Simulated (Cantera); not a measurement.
## Reactions in the system B-Cl-H-N

Cantera with NASA thermochemical tables; ideal gases at 1 bar, condensed phases pure. Values are per mole of reaction as written; species without (g) are pure solids or liquids, kept so even where they would boil at 1 bar.

2 BN + 4 H2(g) + Cl2(g) ⇌ 2 NH4Cl + 2 B

```json
[
 {"T (K)": "450", "ΔH° (kJ)": "-123.4", "ΔS° (J/K)": "-563.6", "ΔG° (kJ)": "130.3", "log10 K": "-15.12"},
 {"T (K)": "475", "ΔH° (kJ)": "-115.1", "ΔS° (J/K)": "-545.7", "ΔG° (kJ)": "144.1", "log10 K": "-15.84"},
 {"T (K)": "500", "ΔH° (kJ)": "-115.1", "ΔS° (J/K)": "-545.7", "ΔG° (kJ)": "157.7", "log10 K": "-16.48"},
 {"T (K)": "525", "ΔH° (kJ)": "-115.0", "ΔS° (J/K)": "-545.5", "ΔG° (kJ)": "171.4", "log10 K": "-17.05"},
 {"T (K)": "550", "ΔH° (kJ)": "-114.8", "ΔS° (J/K)": "-545.0", "ΔG° (kJ)": "185.0", "log10 K": "-17.57"},
 {"T (K)": "575", "ΔH° (kJ)": "-114.4", "ΔS° (J/K)": "-544.4", "ΔG° (kJ)": "198.6", "log10 K": "-18.04"},
 {"T (K)": "600", "ΔH° (kJ)": "-114.0", "ΔS° (J/K)": "-543.6", "ΔG° (kJ)": "212.2", "log10 K": "-18.47"},
 {"T (K)": "625", "ΔH° (kJ)": "-113.4", "ΔS° (J/K)": "-542.7", "ΔG° (kJ)": "225.8", "log10 K": "-18.87"},
 {"T (K)": "650", "ΔH° (kJ)": "-112.7", "ΔS° (J/K)": "-541.6", "ΔG° (kJ)": "239.3", "log10 K": "-19.23"},
 {"T (K)": "675", "ΔH° (kJ)": "-111.9", "ΔS° (J/K)": "-540.3", "ΔG° (kJ)": "252.9", "log10 K": "-19.57"},
 {"T (K)": "700", "ΔH° (kJ)": "-110.9", "ΔS° (J/K)": "-539.0", "ΔG° (kJ)": "266.4", "log10 K": "-19.88"}
]
```
